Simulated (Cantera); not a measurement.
## CO + NH₃ + H₂ (carbon deposition, reforming and gasification)

Input: 1 mol CO, 1.6 mol NH₃, 0.85 mol H₂, held at 2930 Torr.

These are equilibrium values from Cantera (NASA tables, ideal gas, pure condensed phases), not measurements of a reactor. Candidate condensed phases: C, C₆H₆, C₇H₈, C₈H₁₈, H₂O; 136 gas species. The numbers say what is thermodynamically allowed, not how fast it happens.

```json
[
 {"T (K)": "1450", "log p H₂": "0.40", "log p CO": "-0.12", "log p N₂": "-0.21", "log p H": "-4.83", "log p CH₄": "-1.99", "log p H₂O": "-2.02", "log p HCN": "-3.34"},
 {"T (K)": "1550", "log p H₂": "0.40", "log p CO": "-0.11", "log p N₂": "-0.21", "log p H": "-4.30", "log p CH₄": "-2.27", "log p H₂O": "-2.26", "log p HCN": "-3.11"},
 {"T (K)": "1650", "log p H₂": "0.40", "log p CO": "-0.11", "log p N₂": "-0.21", "log p H": "-3.84", "log p CH₄": "-2.55", "log p H₂O": "-2.43", "log p HCN": "-2.94"},
 {"T (K)": "1750", "log p H₂": "0.40", "log p CO": "-0.11", "log p N₂": "-0.21", "log p H": "-3.43", "log p CH₄": "-2.84", "log p H₂O": "-2.55", "log p HCN": "-2.82"},
 {"T (K)": "1850", "log p H₂": "0.40", "log p CO": "-0.11", "log p N₂": "-0.21", "log p H": "-3.07", "log p CH₄": "-3.13", "log p H₂O": "-2.62", "log p HCN": "-2.76"},
 {"T (K)": "1950", "log p H₂": "0.40", "log p CO": "-0.11", "log p N₂": "-0.21", "log p H": "-2.74", "log p CH₄": "-3.42", "log p H₂O": "-2.65", "log p HCN": "-2.73"},
 {"T (K)": "2050", "log p H₂": "0.40", "log p CO": "-0.11", "log p N₂": "-0.21", "log p H": "-2.44", "log p CH₄": "-3.69", "log p H₂O": "-2.67", "log p HCN": "-2.72"},
 {"T (K)": "2150", "log p H₂": "0.40", "log p CO": "-0.11", "log p N₂": "-0.21", "log p H": "-2.18", "log p CH₄": "-3.95", "log p H₂O": "-2.67", "log p HCN": "-2.71"},
 {"T (K)": "2250", "log p H₂": "0.40", "log p CO": "-0.11", "log p N₂": "-0.21", "log p H": "-1.93", "log p CH₄": "-4.18", "log p H₂O": "-2.68", "log p HCN": "-2.71"},
 {"T (K)": "2350", "log p H₂": "0.40", "log p CO": "-0.11", "log p N₂": "-0.21", "log p H": "-1.71", "log p CH₄": "-4.40", "log p H₂O": "-2.68", "log p HCN": "-2.71"},
 {"T (K)": "2450", "log p H₂": "0.39", "log p CO": "-0.12", "log p N₂": "-0.21", "log p H": "-1.50", "log p CH₄": "-4.60", "log p H₂O": "-2.68", "log p HCN": "-2.71"},
 {"T (K)": "2550", "log p H₂": "0.39", "log p CO": "-0.12", "log p N₂": "-0.21", "log p H": "-1.31", "log p CH₄": "-4.78", "log p H₂O": "-2.68", "log p HCN": "-2.72"}
]
```
log p: log10 of the partial pressure in bar; nothing condenses.

From 1450 K to 2550 K nothing is condensed. The main C-bearing gas is CO throughout.
